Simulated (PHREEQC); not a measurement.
Predominance of As at 25 °C: total As 5e-05 mol/kgw, in an inert sodium salt; pH is set by adding NaOH or an inert acid, and the ionic strength runs from 0.010 to 0.15 mol/kgw over the map. No CO2 enters from the air. The second axis is pe, inside the stability field of water, with full redox equilibrium. Only these solids could form: Arsenolite, As_native.  Each point names the form that holds most of the As.

The numbers come from PHREEQC with the ion-association model, wateq4f.dat.

Problem. At pe = 6, how does the predominant form change with pH (grid from 1 to 13, step 1)?

Solution. H3AsO3 (aq) at pH 1 to 3; H2AsO4- at pH 4 to 7; HAsO4-2 at pH 8 to 11; AsO4-3 at pH 12 to 13.

Problem. At pe = 8, how does the predominant form change with pH (grid from 1 to 12, step 1)?

Solution. H3AsO3 (aq) at pH 1; H3AsO4 (aq) at pH 2; H2AsO4- at pH 3 to 7; HAsO4-2 at pH 8 to 11; AsO4-3 at pH 12.

Phases and species missing from the database can't appear, and slow reactions may keep a real system off this map.
